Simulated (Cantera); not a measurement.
What does this Cantera script print?

```python
import numpy as np
import cantera as ct

gas_names = [...]  # 139 gases of nasa_gas.yaml made of C, H, N, O, Ti
cond_names = """
    C(gr) C6H6(L) C7H8(L) C8H18(L),n-octa H2O(s) H2O(L) Ti(a) Ti(b) Ti(L) TiC(s) TiC(L) TiN(s) TiN(L)
    TiO(a) TiO(b) TiO(L) TiO2(ru) TiO2(L) Ti2O3(a) Ti2O3(b) Ti2O3(L) Ti3O5(a) Ti3O5(b) Ti3O5(L) Ti4O7(s)
    Ti4O7(L)
""".split()


# ... load() reads the species with a 1 bar reference pressure and builds the phases ...
atoms = {
    'Ti(OiPr)4': {'Ti': 1, 'C': 12, 'H': 28, 'O': 4},
    'NH3': {'N': 1, 'H': 3},
}
top_T = {'C(gr)': 4500}  # K; cautious upper limits of use, not melting points


# ... equilibrate(T, P, feed) seeds the gas with the atoms and calls Mixture.equilibrate('TP', solver="vcs", rtol=1e-11, max_steps=5000) ...
results = []
feed = {'Ti(OiPr)4': 1, 'NH3': 6.4}  # mol
P = 1000  # Pa
for T in [1175, 1250, 1325, 1400, 1475, 1550, 1625, 1700, 1775, 1850, 1925, 2000, 2075]:
    mix = equilibrate(T, P, feed)
    results.append((T, P, feed, dict(zip(mix.species_names, mix.species_moles))))

top = {s: max(r[3][s] / sum(r[3][g] for g in gas_names) for r in results) for s in gas_names}
cols = sorted((s for s in top if top[s] > 0.0001), key=lambda s: -top[s])[:8]
seen = [c for c in cond_names if any(r[3].get(c, 0) > 1e-12 for r in results)]
print("log10 of partial pressures in bar; condensed amounts in mol")
print(f"{'T/K':>10s}" + "".join(f"{s[:9]:>10s}" for s in cols + seen))
for T, P, feed, n in results:
    ng = sum(n[g] for g in gas_names)
    print(f"{T:10.4g}" + "".join(f"{np.log10(max(n[s] / ng * P / 1e5, 1e-99)):10.3f}" for s in cols)
          + "".join(f"{n.get(c, 0):10.4g}" for c in seen))
```

Output:

```
log10 of partial pressures in bar; condensed amounts in mol
       T/K        H2        CO        N2         H       HCN C2H2,acet       HNC       CH4     C(gr)    TiC(s)    TiN(s)
      1175    -2.109    -2.879    -3.050    -7.966    -6.830    -9.305    -9.188    -5.935     7.997         0         1
      1250    -2.109    -2.879    -3.050    -7.370    -6.476    -8.707    -8.672    -6.176     7.997         0         1
      1325    -2.109    -2.879    -3.050    -6.841    -6.163    -8.179    -8.215    -6.390     7.997         0         1
      1400    -2.116    -2.887    -2.984    -6.371    -5.854    -7.714    -7.778    -6.596     6.995         1         0
      1475    -2.116    -2.887    -2.984    -5.945    -5.604    -7.292    -7.412    -6.768     6.991         1         0
      1550    -2.116    -2.887    -2.984    -5.560    -5.378    -6.911    -7.082    -6.924     6.986         1         0
      1625    -2.116    -2.887    -2.985    -5.210    -5.173    -6.565    -6.783    -7.065     6.977         1         0
      1700    -2.117    -2.887    -2.986    -4.890    -4.987    -6.251    -6.512    -7.194     6.964         1         0
      1775    -2.117    -2.887    -2.987    -4.597    -4.818    -5.964    -6.263    -7.312     6.945         1         0
      1850    -2.119    -2.888    -2.989    -4.328    -4.663    -5.701    -6.036    -7.422     6.918         1         0
      1925    -2.121    -2.888    -2.992    -4.080    -4.521    -5.460    -5.828    -7.524     6.881         1         0
      2000    -2.124    -2.890    -2.996    -3.851    -4.391    -5.239    -5.637    -7.621     6.831         1         0
      2075    -2.129    -2.892    -3.001    -3.639    -4.273    -5.036    -5.461    -7.714     6.765         1         0
```

These are equilibrium values from Cantera (NASA tables, ideal gas, pure condensed phases), not measurements of a reactor. The feed counts by its element totals alone. TiN, TiC: taken at fixed stoichiometry. Condensed phases not in the tables: solid solutions among these carbides, nitrides and lower oxides.
